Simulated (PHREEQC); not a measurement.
PHREEQC input (ion-association model, wateq4f.dat):

```
SOLUTION 1
  temp 25
  units mol/kgw
  pH 7 charge
  N(5) 0.064
  Li 0.064
  C(4) 1 CO2(g) -2
END
```

Output (species under 1e-10 mol/kgw left out):

```
Initial solution 1.

-----------------------------Solution composition------------------------------

	Elements           Molality       Moles

	C(4)              3.503e-04   3.503e-04  Equilibrium with CO2(g)
	Li                6.400e-02   6.400e-02
	N(5)              6.400e-02   6.400e-02

----------------------------Description of solution----------------------------

                                       pH  =   4.903      Charge balance
                                       pe  =   4.000
                        Activity of water  =   0.998
                 Ionic strength (mol/kgw)  =   6.401e-02
                       Mass of water (kg)  =   1.000e+00
                 Total alkalinity (eq/kg)  =  -2.863e-15
                       Total CO2 (mol/kg)  =   3.503e-04
                       Temperature (°C)  =  25.00
                  Electrical balance (eq)  =   2.866e-15
 Percent error, 100*(Cat-|An|)/(Cat+|An|)  =   0.00
                               Iterations  =  14
                                  Total H  = 1.110125e+02
                                  Total O  = 5.569893e+01

----------------------------Distribution of species----------------------------

                                               Log       Log       Log    mole V
   Species          Molality    Activity  Molality  Activity     Gamma  cm³/mol

   H+              1.483e-05   1.251e-05    -4.829    -4.903    -0.074      0.00
   OH-             1.005e-09   7.985e-10    -8.998    -9.098    -0.100     (0)
   H2O             5.551e+01   9.978e-01     1.744    -0.001     0.000     18.07
C(4)          3.503e-04
   CO2             3.355e-04   3.405e-04    -3.474    -3.468     0.006     (0)
   HCO3-           1.483e-05   1.208e-05    -4.829    -4.918    -0.089     (0)
   CO3-2           1.028e-10   4.528e-11    -9.988   -10.344    -0.356     (0)
Li            6.400e-02
   Li+             6.400e-02   5.249e-02    -1.194    -1.280    -0.086     (0)
N(5)          6.400e-02
   NO3-            6.400e-02   5.045e-02    -1.194    -1.297    -0.103     (0)

------------------------------Saturation indices-------------------------------

  Phase               SI** log IAP   log K(298 K,   1 atm)

  CO2(g)           -2.00     -3.47   -1.47  CO2
  H2(g)           -17.81    -20.96   -3.15  H2
  H2O(g)           -1.51     -0.00    1.51  H2O
  O2(g)           -47.58    -50.47   -2.89  O2

**For a gas, SI = log10(fugacity). Fugacity = pressure * phi / 1 atm.
  For ideal gases, phi = 1.
```

Precipitation was switched off in this run. Species that the database lacks are ignored. Rows of some solids may be left out of the saturation table. The pe isn't typed and stays at its default of 4, so the indices of metals, sulfur and redox gases mean little.
